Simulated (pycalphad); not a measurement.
Source of the numbers: pycalphad with the COST 507 light-alloy database (1999); pressure 1 atm. The data set is of 1999 and partly superseded. Phase fractions are per mole of atoms.

Q: Give the equilibrium state of Si-64Mn (at.%) at 1000 K.

A: 
```
T = 1000.00 K, P = 101325 Pa, N = 1 mol of atoms
G = -69900 J/mol, H = -3246 J/mol, S = 66.65 J/(mol K)  (SER reference)
chemical potentials (J/mol): Si -101718, Mn -52003
phase             fraction      x(Si)      x(Mn)
MN5SI3              0.8800     0.3750     0.6250
MN3SI               0.1200     0.2500     0.7500
```

Q: Give the equilibrium state of Si-64Mn (at.%) at 1550 K.

A: 
```
T = 1550.00 K, P = 101325 Pa, N = 1 mol of atoms
G = -111132 J/mol, H = 29034 J/mol, S = 90.43 J/(mol K)  (SER reference)
chemical potentials (J/mol): Si -107037, Mn -113435
phase             fraction      x(Si)      x(Mn)
LIQUID              0.6567     0.3522     0.6478
MN5SI3              0.3433     0.3750     0.6250
```

Database names, with the compositions (at.%) that they take in these runs: MN5SI3: Mn 62 Si 38; MN3SI: Mn 75 Si 25.
